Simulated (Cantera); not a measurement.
Input: 1 mol CHF3, 0.021 mol Si, held at 675 °C and 13300 Pa.

Method: chemical equilibrium by Gibbs-energy minimisation in Cantera with the NASA 1993 tables (ideal gas, pure condensed phases). Candidate condensed phases: C, C6H6, C7H8, C8H18, Si, SiC; 113 gas species. Gases not in the tables: C2F6 and larger saturated fluorocarbons. Kinetics and transport are ignored.

Base state: HF 0.667, CF4 0.319, SiF4 0.0140 (mole fractions); condensed: C(graphite).

Problem. What changes in the equilibrium state with this change: Si from 0.021 to 0.25 mol?

Solution. 
| species | before | after |
|---|---|---|
| HF | 0.667 | 0.667 |
| SiF4 | 0.0140 | 0.167 |
| CF4 | 0.319 | 0.167 |
| C(graphite), mol | 0.521 | 0.750 |
